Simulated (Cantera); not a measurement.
Source: NASA polynomial tables (part measured, part estimated), evaluated in Cantera. Values are per mole of reaction as written; species without (g) are pure solids or liquids, kept so even where they would boil at 1 bar.

O(g) + Hg(g) → HgO, with ΔH° = -401.3 kJ and ΔS° = -265.7 J/K at 300 K.

How far is the shortcut ΔG° ≈ ΔH°(300 K) − T·ΔS°(300 K) from the full temperature-dependent value at 375, 425, 475, 525, 575, 625, 675, 725, 775, 825, 875 K?


| T (K) | shortcut (kJ) | full (kJ) | difference (kJ) | difference in log10 K |
|---|---|---|---|---|
| 375 | -301.7 | -301.7 | 0.0 | 0.00 |
| 425 | -288.4 | -288.5 | 0.1 | -0.01 |
| 475 | -275.1 | -275.3 | 0.2 | -0.02 |
| 525 | -261.8 | -262.1 | 0.3 | -0.03 |
| 575 | -248.5 | -249.0 | 0.5 | -0.05 |
| 625 | -235.2 | -236.0 | 0.7 | -0.06 |
| 675 | -222.0 | -223.0 | 1.0 | -0.08 |
| 725 | -208.7 | -210.1 | 1.4 | -0.10 |
| 775 | -195.4 | -197.2 | 1.8 | -0.12 |
| 825 | -182.1 | -184.3 | 2.2 | -0.14 |
| 875 | -168.8 | -171.5 | 2.7 | -0.16 |
The shortcut ignores the heat-capacity change of the reaction.
